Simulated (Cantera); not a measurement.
Mixture: C2H4 : O2 : N2 = 1 : 2.73 : 15.3 (molar parts), at 190000 Pa, adiabatic and at constant pressure. Ignition delay is the time to a rise of 400 K.

Detailed kinetics in Cantera: GRI-Mech 3.0 (53 species, 325 reactions). GRI-Mech 3.0 was tuned for natural gas; its chemistry of ethylene as a main component is partial and can be far from experiment.

Question: Predict: delay at 1025 K; delay at 1175 K; delay at 1325 K; delay at 1475 K; delay at 1625 K; apparent activation energy between 1475 and 1625 K.

Answer: 
- delay at 1025 K = 0.140 s
- delay at 1175 K = 1.22 ms
- delay at 1325 K = 68.8 µs
- delay at 1475 K = 25.5 µs
- delay at 1625 K = 14.0 µs
- apparent activation energy between 1475 and 1625 K = 80 kJ/mol
